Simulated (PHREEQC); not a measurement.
Part of a PHREEQC output (ion-association model, wateq4f.dat) (species under 1e-09 mol/kgw left out):

```
Initial solution 1.

-----------------------------Solution composition------------------------------

	Elements           Molality       Moles

	B                 2.100e-04   2.100e-04
	F                 3.800e-01   3.800e-01
	Na                1.900e-01   1.900e-01
	S(6)              1.500e-04   1.500e-04

----------------------------Description of solution----------------------------

                                       pH  =   3.155      Charge balance
                                       pe  =   4.000
                        Activity of water  =   0.992
                 Ionic strength (mol/kgw)  =   1.836e-01
                       Mass of water (kg)  =   1.000e+00
                 Total alkalinity (eq/kg)  =  -1.903e-01
                       Temperature (°C)  =  20.00
                  Electrical balance (eq)  =   9.549e-17
 Percent error, 100*(Cat-|An|)/(Cat+|An|)  =   0.00
                               Iterations  =  12
                                  Total H  = 1.112021e+02
                                  Total O  = 5.550682e+01

----------------------------Distribution of species----------------------------

                                               Log       Log       Log    mole V
   Species          Molality    Activity  Molality  Activity     Gamma  cm³/mol

   H+              8.725e-04   6.999e-04    -3.059    -3.155    -0.096      0.00
   H2O             5.551e+01   9.917e-01     1.744    -0.004     0.000     18.05
B             2.100e-04
   BF4-            2.092e-04   1.446e-04    -3.679    -3.840    -0.160     (0)
   BF3OH-          7.420e-07   5.129e-07    -6.130    -6.290    -0.160     (0)
   BF2(OH)2-       8.967e-09   6.198e-09    -8.047    -8.208    -0.160     (0)
F             3.800e-01
   F-              1.361e-01   9.743e-02    -0.866    -1.011    -0.145     (0)
   HF              8.968e-02   9.355e-02    -1.047    -1.029     0.018     (0)
   HF2-            4.686e-02   3.354e-02    -1.329    -1.474    -0.145     (0)
   H2F2            2.613e-02   2.725e-02    -1.583    -1.565     0.018     (0)
   NaF             7.360e-03   7.677e-03    -2.133    -2.115     0.018     (0)
   BF4-            2.092e-04   1.446e-04    -3.679    -3.840    -0.160     (0)
   BF3OH-          7.420e-07   5.129e-07    -6.130    -6.290    -0.160     (0)
   BF2(OH)2-       8.967e-09   6.198e-09    -8.047    -8.208    -0.160     (0)
Na            1.900e-01
   Na+             1.826e-01   1.369e-01    -0.738    -0.863    -0.125     (0)
   NaF             7.360e-03   7.677e-03    -2.133    -2.115     0.018     (0)
   NaSO4-          3.114e-05   2.345e-05    -4.507    -4.630    -0.123     (0)
S(6)          1.500e-04
   SO4-2           1.159e-04   3.528e-05    -3.936    -4.452    -0.517     (0)
   NaSO4-          3.114e-05   2.345e-05    -4.507    -4.630    -0.123     (0)
   HSO4-           2.929e-06   2.158e-06    -5.533    -5.666    -0.133     (0)

------------------------------Saturation indices-------------------------------

  Phase               SI** log IAP   log K(293 K,   1 atm)

  H2(g)           -14.31    -17.44   -3.13  H2
  H2O(g)           -1.65     -0.00    1.64  H2O
  Mirabilite       -4.86     -6.22   -1.35  Na2SO4:10H2O
  O2(g)           -56.30    -59.15   -2.85  O2
  Thenardite       -6.01     -6.18   -0.17  Na2SO4

**For a gas, SI = log10(fugacity). Fugacity = pressure * phi / 1 atm.
  For ideal gases, phi = 1.
```

Question: What share of the S does its main species hold, and what mean charge does dissolved S carry?

Answer: SO4-2 holds 77 % of the S; over all its species the charge per S is -1.77.

Precipitation was switched off in this run. wateq4f.dat counts part of the HF as a dimer, H2F2, which phreeqc.dat doesn't know; its constant is uncertain. Real BF4- forms and hydrolyses slowly; the run takes it at equilibrium. Rows of some solids may be left out of the saturation table. The pe isn't typed and stays at its default of 4, so the indices of metals, sulfur and redox gases mean little.
